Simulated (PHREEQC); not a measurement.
Synthetic water in mg/kgw, 20 °C, pH 6.33, pe 10.3:

| constituent | mg/kgw |
|---|---|
| Na | 5530 |
| K | 18.9 |
| Ca | 817 |
| Mg | 578 |
| Cl | 11300 |
| S(6) as SO4 | 342 |
| Alkalinity as HCO3 | 0.0744 |
| Ba | 2.75 |

Cl is adjusted to close the charge balance.
Valence states are taken as typed.

All values are PHREEQC results (ion-association model, wateq4f.dat), not measurements.

Q: The ionic strength comes out as 0.372 mol/kgw. What activity coefficients do NaSO4-, Ba+2, HCO3-, Mg+2, KSO4- get?

A: NaSO4- 0.71, Ba+2 0.24, HCO3- 0.71, Mg+2 0.31, KSO4- 0.71.

No solid was allowed to form. The solution is supersaturated, for example in Barite, so a real one may precipitate; this is no full list.
